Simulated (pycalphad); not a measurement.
Source of the numbers: pycalphad with the COST 507 light-alloy database (1999); pressure 1 atm. No gas phase is included, though pure Mg would boil below 1650 K. The data set is of 1999 and partly superseded. Diffusion is slow at the low end, where real alloys seldom reach equilibrium.

Mg-0.8Si-0.85Cu (at.%): equilibrium cooling sequence

```csv
T (K),phases above,phases below
909.8,LIQUID,HCP_A3 + LIQUID
900.5,HCP_A3 + LIQUID,HCP_A3 + LIQUID + MG2SI
751.5,HCP_A3 + LIQUID + MG2SI,CUMG2 + HCP_A3 + MG2SI
```

Changes were sought between steps of 50 K, so a narrower field can be missed.

Database names, with the compositions (at.%) that they take in these runs: MG2SI: Mg 67 Si 33; CUMG2: Mg 67 Cu 33. HCP_A3 is hcp.
